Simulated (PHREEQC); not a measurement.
Predominance of Mn at 25 °C: total Mn 0.0002 mol/kgw, in an inert sodium salt; pH is set by adding NaOH or an inert acid, and the ionic strength runs from 0.0021 to 0.53 mol/kgw over the map. No CO2 enters from the air. The second axis is log10 of total C(4) in mol/kgw; Mn is present as Mn(2), closed to oxygen. The run lets Rhodochrosite, Pyrochroite precipitate or redissolve, and no other solid.  Each point names the form that holds most of the Mn.

Computed with PHREEQC (ion-association model, wateq4f.dat).

```
log total C(4) | pH from 1 to 13 in steps of 1
    -1 | 1111133333332
  -1.5 | 1111133333332
    -2 | 1111113333322
  -2.5 | 1111113333322
    -3 | 1111113333322
  -3.5 | 1111111333322
    -4 | 1111111113222
  -4.5 | 1111111112222
    -5 | 1111111112222
  -5.5 | 1111111112222
    -6 | 1111111112222
  -6.5 | 1111111112222
    -7 | 1111111112222
```

Key: 1 = Mn+2, 2 = Pyrochroite (solid), 3 = Rhodochrosite (solid).

Phases and species missing from the database can't appear, and slow reactions may keep a real system off this map.
